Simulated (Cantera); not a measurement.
Standard-state values (1 bar) from the NASA 1993 polynomials, evaluated with Cantera. Values are per mole of reaction as written; species without (g) are pure solids or liquids, kept so even where they would boil at 1 bar.

Problem. Between 623 and 823 K, where is each reaction favourable under standard conditions?
- 3 CrN + 7 NO2(g) ⇌ 5 N2O(g) + 3 CrO3(g)

Solution. 
- 3 CrN + 7 NO2(g) ⇌ 5 N2O(g) + 3 CrO3(g): ΔG° is -420 kJ at 623 K and -437 kJ at 823 K; it stays negative (K > 1). ΔH° is -369 kJ and ΔS° 82 J/K at 823 K.
